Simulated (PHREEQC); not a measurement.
Part of a PHREEQC output (ion-association model, wateq4f.dat) (species under 1e-09 mol/kgw left out):

```
Initial solution 1.

-----------------------------Solution composition------------------------------

	Elements           Molality       Moles

	Cl                1.340e-04   1.340e-04
	Cu(2)             2.400e-03   2.400e-03
	Li                1.600e-03   1.600e-03
	N(5)              3.360e-02   3.360e-02
	Ni                1.600e-02   1.600e-02
	S(6)              2.400e-03   2.400e-03
	Zn                6.700e-05   6.700e-05

----------------------------Description of solution----------------------------

                                       pH  =   5.181      Charge balance
                                       pe  =   4.000
                        Activity of water  =   0.999
                 Ionic strength (mol/kgw)  =   5.552e-02
                       Mass of water (kg)  =   1.000e+00
                 Total alkalinity (eq/kg)  =   1.029e-11
                       Temperature (°C)  =  25.00
                  Electrical balance (eq)  =   1.673e-11
 Percent error, 100*(Cat-|An|)/(Cat+|An|)  =   0.00
                               Iterations  =   9
                                  Total H  = 1.110124e+02
                                  Total O  = 5.561662e+01

----------------------------Distribution of species----------------------------

                                               Log       Log       Log    mole V
   Species          Molality    Activity  Molality  Activity     Gamma  cm³/mol

   H+              7.764e-06   6.595e-06    -5.110    -5.181    -0.071      0.00
   OH-             1.885e-09   1.516e-09    -8.725    -8.819    -0.095     (0)
   H2O             5.551e+01   9.991e-01     1.744    -0.000     0.000     18.07
Cl            1.340e-04
   Cl-             1.314e-04   1.059e-04    -3.881    -3.975    -0.094     (0)
   NiCl+           2.186e-06   1.782e-06    -5.660    -5.749    -0.089     (0)
   CuCl+           3.730e-07   3.020e-07    -6.428    -6.520    -0.092     (0)
   ZnCl+           1.035e-08   8.378e-09    -7.985    -8.077    -0.092     (0)
Cu(2)         2.400e-03
   Cu+2            2.255e-03   1.059e-03    -2.647    -2.975    -0.328     (0)
   CuSO4           1.366e-04   1.384e-04    -3.864    -3.859     0.006     (0)
   Cu2(OH)2+2      2.551e-06   1.127e-06    -5.593    -5.948    -0.355     (0)
   CuOH+           1.982e-06   1.605e-06    -5.703    -5.795    -0.092     (0)
   Cu(OH)2         5.014e-07   5.078e-07    -6.300    -6.294     0.006     (0)
   CuCl+           3.730e-07   3.020e-07    -6.428    -6.520    -0.092     (0)
Li            1.600e-03
   Li+             1.595e-03   1.321e-03    -2.797    -2.879    -0.082     (0)
   LiSO4-          4.504e-06   3.689e-06    -5.346    -5.433    -0.087     (0)
N(5)          3.360e-02
   NO3-            3.360e-02   2.684e-02    -1.474    -1.571    -0.098     (0)
Ni            1.600e-02
   Ni+2            1.517e-02   6.699e-03    -1.819    -2.174    -0.355     (0)
   NiSO4           8.252e-04   8.358e-04    -3.083    -3.078     0.006     (0)
   NiCl+           2.186e-06   1.782e-06    -5.660    -5.749    -0.089     (0)
   NiOH+           1.718e-07   1.401e-07    -6.765    -6.854    -0.089     (0)
   Ni(SO4)2-2      6.505e-08   2.872e-08    -7.187    -7.542    -0.355     (0)
S(6)          2.400e-03
   SO4-2           1.429e-03   6.399e-04    -2.845    -3.194    -0.349     (0)
   NiSO4           8.252e-04   8.358e-04    -3.083    -3.078     0.006     (0)
   CuSO4           1.366e-04   1.384e-04    -3.864    -3.859     0.006     (0)
   LiSO4-          4.504e-06   3.689e-06    -5.346    -5.433    -0.087     (0)
   ZnSO4           4.353e-06   4.409e-06    -5.361    -5.356     0.006     (0)
   HSO4-           5.038e-07   4.103e-07    -6.298    -6.387    -0.089     (0)
   Ni(SO4)2-2      6.505e-08   2.872e-08    -7.187    -7.542    -0.355     (0)
   Zn(SO4)2-2      5.193e-08   2.293e-08    -7.285    -7.640    -0.355     (0)
Zn            6.700e-05
   Zn+2            6.258e-05   2.939e-05    -4.204    -4.532    -0.328     (0)
   ZnSO4           4.353e-06   4.409e-06    -5.361    -5.356     0.006     (0)
   Zn(SO4)2-2      5.193e-08   2.293e-08    -7.285    -7.640    -0.355     (0)
   ZnCl+           1.035e-08   8.378e-09    -7.985    -8.077    -0.092     (0)
   ZnOH+           5.988e-09   4.881e-09    -8.223    -8.311    -0.089     (0)

------------------------------Saturation indices-------------------------------

  Phase               SI** log IAP   log K(298 K,   1 atm)

  Antlerite         0.31      8.60    8.29  Cu3(OH)4SO4
  Atacamite        -1.72      5.62    7.34  Cu2(OH)3Cl
  Bianchite        -5.96     -7.73   -1.76  ZnSO4:6H2O
  Brochantite       0.65     15.99   15.34  Cu4(OH)6SO4
  Bunsenite        -4.26      8.19   12.45  NiO
  Chalcanthite     -3.53     -6.17   -2.64  CuSO4:5H2O
  Cu(OH)2          -1.25      7.39    8.64  Cu(OH)2
  Cu2(OH)3NO3      -1.22      8.02    9.24  Cu2(OH)3NO3
  CuOCuSO4        -10.31      1.22   11.53  CuO:CuSO4
  CuSO4            -9.18     -6.17    3.01  CuSO4
  Goslarite        -5.77     -7.73   -1.96  ZnSO4:7H2O
  H2(g)           -18.36    -21.51   -3.15  H2
  H2O(g)           -1.51     -0.00    1.51  H2O
  Langite          -0.80     15.99   16.79  Cu4(OH)6SO4:H2O
  Melanothallite  -14.66    -10.93    3.73  CuCl2
  Morenosite       -3.01     -5.37   -2.36  NiSO4:7H2O
  Ni(OH)2          -2.61      8.19   10.80  Ni(OH)2
  Ni4(OH)6SO4     -12.81     19.19   32.00  Ni4(OH)6SO4
  O2(g)           -46.47    -49.36   -2.89  O2
  Retgersite       -3.33     -5.37   -2.04  NiSO4:6H2O
  Tenorite         -0.23      7.39    7.62  CuO
  Zincite(c)       -5.31      5.83   11.14  ZnO
  Zincosite       -10.74     -7.73    3.01  ZnSO4
  Zn(NO3)2:6H2O   -11.12     -7.68    3.44  Zn(NO3)2:6H2O
  Zn(OH)2-a        -6.62      5.83   12.45  Zn(OH)2
  Zn(OH)2-b        -5.92      5.83   11.75  Zn(OH)2
  Zn(OH)2-c        -6.37      5.83   12.20  Zn(OH)2
  Zn(OH)2-e        -5.67      5.83   11.50  Zn(OH)2
  Zn(OH)2-g        -5.88      5.83   11.71  Zn(OH)2
  Zn2(OH)2SO4      -9.40     -1.90    7.50  Zn2(OH)2SO4
  Zn2(OH)3Cl      -12.70      2.50   15.20  Zn2(OH)3Cl
  Zn3O(SO4)2      -28.64     -9.62   19.02  ZnO:2ZnSO4
  Zn4(OH)6SO4     -18.64      9.76   28.40  Zn4(OH)6SO4
  Zn5(OH)8Cl2     -27.67     10.83   38.50  Zn5(OH)8Cl2
  ZnCl2           -19.51    -12.48    7.03  ZnCl2
  ZnMetal         -38.29    -12.53   25.76  Zn
  ZnO(a)           -5.48      5.83   11.31  ZnO
  ZnSO4:H2O        -7.16     -7.73   -0.57  ZnSO4:H2O

**For a gas, SI = log10(fugacity). Fugacity = pressure * phi / 1 atm.
  For ideal gases, phi = 1.
```

Question: What share of the S does its main species hold, and what mean charge does dissolved S carry?

Answer: SO4-2 holds 60 % of the S; over all its species the charge per S is -1.19.

Precipitation was switched off in this run. Examples of supersaturated solids here: Brochantite, Antlerite. Others may be too. Rows of some solids may be left out of the saturation table. The pe isn't typed and stays at its default of 4, so the indices of metals, sulfur and redox gases mean little.
